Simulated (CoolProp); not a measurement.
The fluid at 318.12 K and 0.059 MPa is throttled through a valve to 0.0158 MPa with no heat exchange. The same conditions are run with several fluids, on thermodynamics alone (safety and materials aside).

Model: reference Helmholtz-energy equation of state of each fluid (R114: Platzer 1990; R407C: Lemmon 2003; R1234ze(E): Thol 2016; R1234yf: Lemmon 2022; R11: Jacobsen 1992), in CoolProp. The equations of Platzer and Polt are older, rougher fits. Blends and air are pseudo-pure fits.

| fluid | temperature change (K) | final density (kg/m³) |
|---|---|---|
| R114 | -0.7 | 1.03 |
| R407C | -0.7 | 0.517 |
| R1234ze(E) | -0.7 | 0.685 |
| R1234yf | -0.6 | 0.684 |
| R11 | -1.3 | 0.827 |
